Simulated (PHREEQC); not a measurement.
Part of a PHREEQC output (ion-association model, wateq4f.dat) (species under 1e-09 mol/kgw left out):

```
Initial solution 1.

-----------------------------Solution composition------------------------------

	Elements           Molality       Moles

	Cl                4.925e-02   4.925e-02
	K                 3.000e-02   3.000e-02
	Zn                9.500e-03   9.500e-03

----------------------------Description of solution----------------------------

                                       pH  =   3.673      Charge balance
                                       pe  =   4.000
                        Activity of water  =   0.998
                 Ionic strength (mol/kgw)  =   5.782e-02
                       Mass of water (kg)  =   1.000e+00
                 Total alkalinity (eq/kg)  =  -2.500e-04
                       Temperature (°C)  =  20.00
                  Electrical balance (eq)  =   9.297e-13
 Percent error, 100*(Cat-|An|)/(Cat+|An|)  =   0.00
                               Iterations  =   5
                                  Total H  = 1.110127e+02
                                  Total O  = 5.550622e+01

----------------------------Distribution of species----------------------------

                                               Log       Log       Log    mole V
   Species          Molality    Activity  Molality  Activity     Gamma  cm³/mol

   H+              2.500e-04   2.123e-04    -3.602    -3.673    -0.071      0.00
   H2O             5.551e+01   9.985e-01     1.744    -0.001     0.000     18.05
Cl            4.925e-02
   Cl-             4.878e-02   3.924e-02    -1.312    -1.406    -0.094     (0)
   ZnCl+           4.415e-04   3.568e-04    -3.355    -3.448    -0.092     (0)
   ZnCl2           1.417e-05   1.436e-05    -4.848    -4.843     0.006     (0)
   ZnCl3-          7.591e-07   6.135e-07    -6.120    -6.212    -0.092     (0)
   ZnCl4-2         2.588e-08   1.159e-08    -7.587    -7.936    -0.349     (0)
   ZnOHCl          2.550e-08   2.584e-08    -7.593    -7.588     0.006     (0)
K             3.000e-02
   K+              3.000e-02   2.414e-02    -1.523    -1.617    -0.094     (0)
Zn            9.500e-03
   Zn+2            9.044e-03   4.227e-03    -2.044    -2.374    -0.330     (0)
   ZnCl+           4.415e-04   3.568e-04    -3.355    -3.448    -0.092     (0)
   ZnCl2           1.417e-05   1.436e-05    -4.848    -4.843     0.006     (0)
   ZnCl3-          7.591e-07   6.135e-07    -6.120    -6.212    -0.092     (0)
   ZnCl4-2         2.588e-08   1.159e-08    -7.587    -7.936    -0.349     (0)
   ZnOHCl          2.550e-08   2.584e-08    -7.593    -7.588     0.006     (0)
   ZnOH+           1.821e-08   1.483e-08    -7.740    -7.829    -0.089     (0)

------------------------------Saturation indices-------------------------------

  Phase               SI** log IAP   log K(293 K,   1 atm)

  H2(g)           -15.35    -18.47   -3.13  H2
  H2O(g)           -1.64     -0.00    1.64  H2O
  O2(g)           -54.22    -57.07   -2.85  O2
  Zincite(c)       -6.44      4.97   11.41  ZnO
  Zn(OH)2-a        -7.48      4.97   12.45  Zn(OH)2
  Zn(OH)2-b        -6.78      4.97   11.75  Zn(OH)2
  Zn(OH)2-c        -7.23      4.97   12.20  Zn(OH)2
  Zn(OH)2-e        -6.53      4.97   11.50  Zn(OH)2
  Zn(OH)2-g        -6.74      4.97   11.71  Zn(OH)2
  Zn2(OH)3Cl      -10.34      4.86   15.20  Zn2(OH)3Cl
  Zn5(OH)8Cl2     -23.80     14.70   38.50  Zn5(OH)8Cl2
  ZnCl2           -12.43     -5.19    7.25  ZnCl2
  ZnMetal         -36.59    -10.37   26.22  Zn
  ZnO(a)           -6.34      4.97   11.31  ZnO

**For a gas, SI = log10(fugacity). Fugacity = pressure * phi / 1 atm.
  For ideal gases, phi = 1.
```

Q: What share of the Zn does its main species hold, and what mean charge does dissolved Zn carry?

A: Zn+2 holds 95 % of the Zn; over all its species the charge per Zn is 1.95.

This is a speciation only: nothing precipitates in the calculation. Rows of some solids may be left out of the saturation table. The pe isn't typed and stays at its default of 4, so the indices of metals, sulfur and redox gases mean little.
